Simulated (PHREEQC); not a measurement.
TMAH is added in steps, without added water, to 1 kg of water holding 0.013 mol/kgw CuSO4, 0.017 mol/kgw H3AsO4 and 8.4e-05 mol/kgw H2SO4, at 29 °C. Oxygen is held at 0.21 atm. The system is closed to CO2. Only these solids could form: Cu(OH)2, Brochantite, Antlerite, Cu3(AsO4)2:6w, Chalcanthite.

Base run: PHREEQC, ion-association model, wateq4f.dat. Each further column changes one thing. The table gives HAsO4-2 (mol/kgw).

| TMAH added (mol) | base | diluted 100-fold with water | H3AsO4 replaced by Na2HAsO4 at the same molality | H2SO4 left out | no solid may form |
|---|---|---|---|---|---|
| 0 | 1.94e-7 | 7.92e-8 | 4.70e-5 | 1.98e-7 | 1.94e-7 |
| 0.0094 | 7.84e-7 | 4.99e-5 | 0.00867 | 8.09e-7 | 7.84e-7 |
| 0.0188 | 4.69e-6 | 2.53e-5 | 0.0130 | 4.71e-6 | 0.000839 |
| 0.0235 | 5.78e-6 | 1.98e-5 | 0.0153 | 5.82e-6 | ___ |
| 0.0329 | 2.14e-5 | 1.35e-5 | 0.0113 | 2.32e-5 | ___ |
| 0.0423 | 0.00778 | 1.00e-5 | ___ | 0.00792 | ___ |
| 0.0517 | 0.0125 | 7.84e-6 | 0.00249 | 0.0125 | 0.0155 |
| 0.0611 | 0.0161 | 6.38e-6 | ___ | 0.0160 | 0.0161 |
| 0.0705 | 0.00860 | 5.35e-6 | 0.00103 | 0.00848 | ___ |
| 0.0752 | 0.00576 | 4.93e-6 | 0.000891 | 0.00567 | 0.00588 |
| 0.0846 | 0.00268 | 4.26e-6 | ___ | 0.00265 | 0.00282 |
| 0.094 | 0.00156 | 3.73e-6 | 0.000570 | 0.00155 | 0.00168 |

**Question.** Some entries are withheld; supply them.

**Answer.** 
- 0.0235, no solid may form: 0.00236
- 0.0329, no solid may form: 0.00629
- 0.0423, H3AsO4 replaced by Na2HAsO4 at the same molality: 0.00523
- 0.0423, no solid may form: 0.0116
- 0.0611, H3AsO4 replaced by Na2HAsO4 at the same molality: 0.00148
- 0.0705, no solid may form: 0.00868
- 0.0846, H3AsO4 replaced by Na2HAsO4 at the same molality: 0.000697

(CH3)4N+ isn't in the database: it is added as a free cation with an ion size of 4 Å. The database has no arsenate complexes of Cu. The database's constant for dissolved Cu(OH)2 is higher than later reviews accept. In at least one series the solution becomes supersaturated in solids that the run did not let form, among them Cu(OH)2, Brochantite, Antlerite, Cu3(AsO4)2:6w. Solids allowed in the column 'H3AsO4 replaced by Na2HAsO4 at the same molality': Cu(OH)2, Brochantite, Antlerite, Cu3(AsO4)2:6w, Mirabilite, Chalcanthite.
